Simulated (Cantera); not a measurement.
## Premixed flame

A freely propagating, adiabatic, planar premixed flame of 5.65 % C₂H₆, 19.8 % O₂, 74.6 % N₂, unburnt at 675 K and 3.70 bar; mixture-averaged transport, grid criteria slope 0.08 and curve 0.16, no radiation.

Detailed kinetics in Cantera: GRI-Mech 3.0 (53 species, 325 reactions). Burning velocities carry a grid error of a few per cent, more on coarse grids.

```tsv
z (mm)	T (K)	u (m/s)	x C₂H₆	x O₂	x H₂	x HO₂	x H₂O₂	x CH₂
-0.274	675	1.34	0.0564	0.198	0.00104	3.14e-7	1.38e-7	<1e-8
-0.183	677	1.35	0.0563	0.197	0.00285	3.39e-6	1.50e-6	<1e-8
-0.137	684	1.37	0.0561	0.196	0.00495	1.51e-5	6.60e-6	<1e-8
-0.0914	732	1.47	0.0547	0.190	0.00893	9.98e-5	3.96e-5	<1e-8
-0.0457	1061	2.18	0.0403	0.157	0.0157	0.000554	0.000175	5.37e-8
-0.0229	1463	3.08	0.0174	0.116	0.0194	0.000501	8.20e-5	6.67e-6
0	1865	3.99	0.00111	0.0677	0.0193	0.000200	3.34e-6	7.39e-5
0.0229	2048	4.38	3.54e-6	0.0396	0.0147	3.63e-5	8.15e-7	2.86e-5
0.0457	2114	4.51	<1e-8	0.0288	0.0122	1.78e-5	5.93e-7	1.94e-6
0.0914	2191	4.64	<1e-8	0.0222	0.0112	1.19e-5	4.76e-7	<1e-8
0.183	2281	4.80	<1e-8	0.0179	0.0100	7.72e-6	3.64e-7	<1e-8
0.366	2368	4.95	<1e-8	0.0144	0.00810	4.80e-6	2.79e-7	<1e-8
0.731	2435	5.07	<1e-8	0.0114	0.00640	3.19e-6	2.28e-7	<1e-8
```
x: mole fraction of selected species; z is measured from the peak of heat release.

laminar burning velocity: 134 cm/s
thermal thickness: 0.0914 mm
peak x(H₂): 0.0202
peak x(HO₂): 0.000577
peak x(H₂O₂): 0.000178
peak x(CH₂): 7.70e-5
